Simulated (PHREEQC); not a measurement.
PHREEQC input (Pitzer model, pitzer.dat):

```
SOLUTION 1
  temp 15
  units mol/kgw
  pH 7 charge
  Cl 2.18
  Na 1.6
  K 0.58
END
```

Output (species under 1e-08 mol/kgw left out):

```
Initial solution 1.

-----------------------------Solution composition------------------------------

	Elements           Molality       Moles

	Cl                2.180e+00   2.180e+00
	K                 5.800e-01   5.800e-01
	Na                1.600e+00   1.600e+00

----------------------------Description of solution----------------------------

                                       pH  =   6.981      Charge balance
                                       pe  =   4.000
    Specific Conductance (µS/cm,  15°C)  = 117709
                        Density (g/cm³)  =   1.08497
                               Volume (L)  =   1.04773
                        Activity of water  =   0.928
                 Ionic strength (mol/kgw)  =   2.180e+00
                       Mass of water (kg)  =   1.000e+00
                 Total alkalinity (eq/kg)  =  -3.301e-16
                       Temperature (°C)  =  15.00
                  Electrical balance (eq)  =  -9.822e-14
 Percent error, 100*(Cat-|An|)/(Cat+|An|)  =  -0.00
                               Iterations  =   6
                         Gamma iterations  =   4
                      Osmotic coefficient  =   0.95703
                         Density of water  =   0.99910
                                  Total H  = 1.110124e+02
                                  Total O  = 5.550622e+01

----------------------------Distribution of species----------------------------

                                                    MacInnes  MacInnes
                                MacInnes       Log       Log       Log    mole V
   Species          Molality    Activity  Molality  Activity     Gamma  cm³/mol

   H+              7.678e-08   1.044e-07    -7.115    -6.981     0.133      0.00
   OH-             7.678e-08   4.032e-08    -7.115    -7.395    -0.280     -1.01
   H2O             5.551e+01   9.276e-01     1.744    -0.033     0.000     18.03
Cl            2.180e+00
   Cl-             2.180e+00   1.226e+00     0.338     0.088    -0.250     18.93
K             5.800e-01
   K+              5.800e-01   3.481e-01    -0.237    -0.458    -0.222     10.16
Na            1.600e+00
   Na+             1.600e+00   1.177e+00     0.204     0.071    -0.133     -0.21

------------------------------Saturation indices-------------------------------

  Phase               SI** log IAP   log K(288 K,   1 atm)

  H2O(g)           -1.80     -0.03    1.77  H2O
  Halite           -1.40      0.16    1.56  NaCl
  Sylvite          -1.15     -0.37    0.78  KCl

**For a gas, SI = log10(fugacity). Fugacity = pressure * phi / 1 atm.
  For ideal gases, phi = 1.
```

Precipitation was switched off in this run. Complexes and solids missing from the database can't appear. Rows of some solids may be left out of the saturation table. The pe isn't typed and stays at its default of 4, so the indices of metals, sulfur and redox gases mean little. Solids whose constants lack an enthalpy keep their 25 °C log K in the table.
